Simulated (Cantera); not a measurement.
What does this Cantera script print?

```python
import numpy as np
import cantera as ct

gas_names = """
    O2 N2
""".split()
cond_names = """
    AL(cr) ALN(s) AL2O3(a)
""".split()


# ... load() reads the species with a 1 bar reference pressure and builds the phases ...
species = {s.name: s for s in load("nasa_gas.yaml", gas_names) + load("nasa_condensed.yaml", cond_names)}
T = 650
g = {n: (s.thermo.h(T) - T * s.thermo.s(T)) / (ct.gas_constant * T * np.log(10)) for n, s in species.items()}
valid = cond_names  # the entries whose range holds T


def stable(la, lb):
    # potentials (over RT ln 10) of the two non-metals from log10 p(O2) and log10 p(N2) in bar
    mu = {}
    mu["O"] = (g["O2"] + la) / 2
    mu["N"] = (g["N2"] + lb) / 2
    cost = {}
    for n in valid:
        c = species[n].composition
        cost[n] = (g[n] - sum(c.get(e, 0) * m for e, m in mu.items())) / c["Al"]
    return min(cost, key=cost.get)


results = []
for lb in [1, -1.4, -3.8, -6.2, -8.7, -11.1, -13.5, -15.9, -18.3, -20.8, -23.2, -25.6, -28]:
    row = [stable(la, lb) for la in [-64, -60, -56, -52, -48, -44, -40, -36, -32, -28, -24, -20, -16, -12, -8, -4, 0]]
    results.append(row)
    print(f"{lb:6.1f}  " + " ".join(f"{valid.index(n):x}" for n in row))
print("key: " + ", ".join(f"{i:x} {n}" for i, n in enumerate(valid)))
```

It prints:

```
   1.0  1 1 1 1 2 2 2 2 2 2 2 2 2 2 2 2 2
  -1.4  1 1 1 2 2 2 2 2 2 2 2 2 2 2 2 2 2
  -3.8  1 1 1 2 2 2 2 2 2 2 2 2 2 2 2 2 2
  -6.2  1 1 2 2 2 2 2 2 2 2 2 2 2 2 2 2 2
  -8.7  1 1 2 2 2 2 2 2 2 2 2 2 2 2 2 2 2
 -11.1  1 1 2 2 2 2 2 2 2 2 2 2 2 2 2 2 2
 -13.5  1 2 2 2 2 2 2 2 2 2 2 2 2 2 2 2 2
 -15.9  1 2 2 2 2 2 2 2 2 2 2 2 2 2 2 2 2
 -18.3  2 2 2 2 2 2 2 2 2 2 2 2 2 2 2 2 2
 -20.8  2 2 2 2 2 2 2 2 2 2 2 2 2 2 2 2 2
 -23.2  2 2 2 2 2 2 2 2 2 2 2 2 2 2 2 2 2
 -25.6  2 2 2 2 2 2 2 2 2 2 2 2 2 2 2 2 2
 -28.0  2 2 2 2 2 2 2 2 2 2 2 2 2 2 2 2 2
key: 0 AL(cr), 1 ALN(s), 2 AL2O3(a)
```

Standard-state values (1 bar) from the NASA 1993 polynomials, evaluated with Cantera.
